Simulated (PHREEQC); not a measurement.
Part of a PHREEQC output (ion-association model, phreeqc.dat) (species under 1e-09 mol/kgw left out):

```
Initial solution 1.

-----------------------------Solution composition------------------------------

	Elements           Molality       Moles

	Na                1.500e-01   1.500e-01
	P                 1.300e-01   1.300e-01
	Si                8.600e-05   8.600e-05

----------------------------Description of solution----------------------------

                                       pH  =   5.981      Charge balance
                                       pe  =   4.000
    Specific Conductance (µS/cm,  50°C)  = 16050
                        Density (g/cm³)  =   1.00007
                               Volume (L)  =   1.01598
                        Activity of water  =   0.995
                 Ionic strength (mol/kgw)  =   1.668e-01
                       Mass of water (kg)  =   1.000e+00
                 Total alkalinity (eq/kg)  =   2.000e-02
                       Temperature (°C)  =  50.00
                  Electrical balance (eq)  =  -7.861e-10
 Percent error, 100*(Cat-|An|)/(Cat+|An|)  =  -0.00
                               Iterations  =   7
                                  Total H  = 1.112528e+02
                                  Total O  = 5.602656e+01

----------------------------Distribution of species----------------------------

                                               Log       Log       Log    mole V
   Species          Molality    Activity  Molality  Activity     Gamma  cm³/mol

   H+              1.311e-06   1.046e-06    -5.882    -5.981    -0.098      0.00
   OH-             7.324e-08   5.209e-08    -7.135    -7.283    -0.148     -3.17
   H2O             5.551e+01   9.953e-01     1.744    -0.002     0.000     18.23
Na            1.500e-01
   Na+             1.484e-01   1.108e-01    -0.829    -0.955    -0.127     -0.06
   NaHPO4-         1.606e-03   1.201e-03    -2.794    -2.920    -0.126     49.06
P             1.300e-01
   H2PO4-          1.100e-01   8.229e-02    -0.959    -1.085    -0.126     33.22
   HPO4-2          1.841e-02   5.560e-03    -1.735    -2.255    -0.520      7.23
   NaHPO4-         1.606e-03   1.201e-03    -2.794    -2.920    -0.126     49.06
   H3PO4           1.605e-05   1.668e-05    -4.795    -4.778     0.017     48.41
   PO4-3           7.127e-08   3.800e-09    -7.147    -8.420    -1.273    -22.20
Si            8.600e-05
   H4SiO4          8.596e-05   8.933e-05    -4.066    -4.049     0.017     50.51
   H3SiO4-         3.672e-08   2.651e-08    -7.435    -7.577    -0.141     28.55

------------------------------Saturation indices-------------------------------

  Phase               SI** log IAP   log K(323 K,   1 atm)

  Chalcedony       -0.76     -4.04   -3.28  SiO2
  H2(g)           -20.07    -23.21   -3.14  H2
  H2O(g)           -0.92     -0.00    0.92  H2O
  O2(g)           -35.49    -38.52   -3.03  O2
  Quartz           -0.40     -4.04   -3.64  SiO2
  SiO2(a)          -1.52     -4.04   -2.52  SiO2

**For a gas, SI = log10(fugacity). Fugacity = pressure * phi / 1 atm.
  For ideal gases, phi = 1.
```

Q: What share of the P does its main species hold, and what mean charge does dissolved P carry?

A: H2PO4- holds 85 % of the P; over all its species the charge per P is -1.14.

Precipitation was switched off in this run. Species that the database lacks are ignored. Away from 25 °C the constants follow the database's enthalpies or fits; those with neither stay at their 25 °C values. Rows of some solids may be left out of the saturation table. The pe isn't typed and stays at its default of 4, so the indices of metals, sulfur and redox gases mean little. Solids whose constants lack an enthalpy keep their 25 °C log K in the table.
